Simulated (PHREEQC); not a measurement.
PHREEQC input (ion-association model, phreeqc.dat):

```
SOLUTION 1
  temp 25
  units mmol/kgw
  pH 7 charge
  Cl 3.41
  Ca 1.5
  P 0.31
  Na 1.03
END
```

Output:

```
Initial solution 1.

-----------------------------Solution composition------------------------------

	Elements           Molality       Moles

	Ca                1.500e-03   1.500e-03
	Cl                3.410e-03   3.410e-03
	Na                1.030e-03   1.030e-03
	P                 3.100e-04   3.100e-04

----------------------------Description of solution----------------------------

                                       pH  =   8.034      Charge balance
                                       pe  =   4.000
    Specific Conductance (µS/cm,  25°C)  = 463
                        Density (g/cm³)  =   0.99724
                               Volume (L)  =   1.00300
                        Activity of water  =   1.000
                 Ionic strength (mol/kgw)  =   5.418e-03
                       Mass of water (kg)  =   1.000e+00
                 Total alkalinity (eq/kg)  =   3.100e-04
                       Temperature (°C)  =  25.00
                  Electrical balance (eq)  =   9.657e-18
 Percent error, 100*(Cat-|An|)/(Cat+|An|)  =   0.00
                               Iterations  =   9
                                  Total H  = 1.110127e+02
                                  Total O  = 5.550746e+01

----------------------------Distribution of species----------------------------

                                               Log       Log       Log    mole V
   Species          Molality    Activity  Molality  Activity     Gamma  cm³/mol

   OH-             1.186e-06   1.095e-06    -5.926    -5.961    -0.035     -4.06
   H+              9.922e-09   9.242e-09    -8.003    -8.034    -0.031      0.00
   H2O             5.551e+01   9.999e-01     1.744    -0.000     0.000     18.07
Ca            1.500e-03
   Ca+2            1.400e-03   1.031e-03    -2.854    -2.987    -0.133    -18.01
   CaHPO4          7.779e-05   7.789e-05    -4.109    -4.109     0.001     (0)
   CaPO4-          2.152e-05   1.994e-05    -4.667    -4.700    -0.033     (0)
   CaH2PO4+        5.840e-07   5.410e-07    -6.234    -6.267    -0.033     (0)
   CaOH+           2.002e-08   1.850e-08    -7.699    -7.733    -0.034     (0)
Cl            3.410e-03
   Cl-             3.410e-03   3.150e-03    -2.467    -2.502    -0.034     18.11
H(0)          1.208e-27
   H2              6.039e-28   6.047e-28   -27.219   -27.218     0.001     28.61
Na            1.030e-03
   Na+             1.030e-03   9.528e-04    -2.987    -3.021    -0.034     -1.42
   NaHPO4-         2.764e-07   2.561e-07    -6.558    -6.592    -0.033     33.84
   NaOH            1.042e-19   1.043e-19   -18.982   -18.982     0.001     (0)
O(0)          2.277e-38
   O2              1.138e-38   1.140e-38   -37.944   -37.943     0.001     30.40
P             3.100e-04
   HPO4-2          1.877e-04   1.378e-04    -3.727    -3.861    -0.134      6.87
   CaHPO4          7.779e-05   7.789e-05    -4.109    -4.109     0.001     (0)
   H2PO4-          2.215e-05   2.052e-05    -4.655    -4.688    -0.033     33.25
   CaPO4-          2.152e-05   1.994e-05    -4.667    -4.700    -0.033     (0)
   CaH2PO4+        5.840e-07   5.410e-07    -6.234    -6.267    -0.033     (0)
   NaHPO4-         2.764e-07   2.561e-07    -6.558    -6.592    -0.033     33.84
   PO4-3           1.367e-08   6.724e-09    -7.864    -8.172    -0.308    -22.89
   H3PO4           2.789e-11   2.792e-11   -10.555   -10.554     0.001     47.41

------------------------------Saturation indices-------------------------------

  Phase               SI** log IAP   log K(298 K,   1 atm)

  H2(g)           -24.12    -27.22   -3.10  H2
  H2O(g)           -1.50     -0.00    1.50  H2O
  Halite           -7.09     -5.52    1.57  NaCl
  Hydroxyapatite    9.04      5.62   -3.42  Ca5(PO4)3OH
  O2(g)           -35.05    -37.94   -2.89  O2

**For a gas, SI = log10(fugacity). Fugacity = pressure * phi / 1 atm.
  For ideal gases, phi = 1.
```

Precipitation was switched off in this run. Saturation is exceeded, for instance for Hydroxyapatite; the values hold only as long as no solid forms. Rows of some solids may be left out of the saturation table. The pe isn't typed and stays at its default of 4, so the indices of metals, sulfur and redox gases mean little.
